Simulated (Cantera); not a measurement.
# Equilibrium for aluminium nitride and oxide growth: Al(CH3)3 + NH3 + N2 + O2

Feed: 1 mol Al(CH3)3, 320 mol NH3, 1000 mol N2, 0.48 mol O2.

Cantera equilibrium calculation (NASA polynomials, part measured and part estimated; ideal gas, pure solids and liquids). Candidate condensed phases: Al, AlN, Al2O3, C, C6H6, C7H8, C8H18, H2O; 148 gas species. The feed counts by its element totals alone. Mutual solubility and eutectic melting of coexisting phases are not modelled. Condensed phases not in the tables: aluminium oxynitride. Kinetics and transport are ignored.

Task: Map the stable condensed phases over T = 675, 825, 975, 1125, 1275, 1425, 1575, 1725, 1875 °C and P in Pa = 10, 28, 77, 220, 600, 1700, 4600, 13000, 36000, 100000.

Result: 
```
T in °C \ P in Pa
             10     28     77    220    600   1700   4600  13000  36000 100000
   1875       A      A      A      A      A      A      A      A      A      B
   1725       A      A      A      A      A      A      A      B      B      B
   1575       A      A      A      A      A      B      B      B      B      B
   1425       A      A      A      B      B      B      B      B      B      B
   1275       C      C      C      C      C      C      C      C      C      C
   1125       C      C      C      C      C      C      C      C      C      C
    975       C      C      C      C      C      C      C      C      C      D
    825       C      C      C      C      D      D      D      D      D      E
    675       D      D      D      D      D      D      D      E      E      E
```
A: gas only; B: AlN; C: AlN + C; D: AlN + Al2O3 + C; E: AlN + Al2O3.
